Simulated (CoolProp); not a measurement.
A single-stage vapour-compression cycle with the fluid: evaporating at 266.15 K (dew point), condensing at 288.15 K (bubble point), superheat 5 K, subcooling 8 K, compressor efficiency 0.7, no pressure losses. The same conditions are run with several fluids, on thermodynamics alone (safety and materials aside).

Values from CoolProp's reference Helmholtz-energy equation of state of each fluid (R143a: Lemmon and Jacobsen 2000; R13: Platzer 1990; R113: Marx 1992; R11: Jacobsen 1992; R1234ze(E): Thol 2016; n-perfluorobutane: Gao 2022). The equations of Platzer and Polt are older, rougher fits.

Question: Rank R143a, R13, R113, R11, R1234ze(E), n-perfluorobutane by cooling COP, highest first.

Answer: R113 (8.31), R11 (8.26), R1234ze(E) (8.17), n-perfluorobutane (8.10), R143a (7.94), R13 (6.86)

```csv
fluid,pressure ratio,discharge temperature (K),refrigerating effect (kJ/kg),volumetric capacity (kJ/m³)
R143a,1.95,302.5,179,3790
R13,1.73,303.3,85.5,8770
R113,2.81,300.4,151,134
R11,2.50,311.0,183,334
R1234ze(E),2.19,299.6,174,1550
n-perfluorobutane,2.32,288.1,87.9,797
```

The compression ends wet for: n-perfluorobutane.
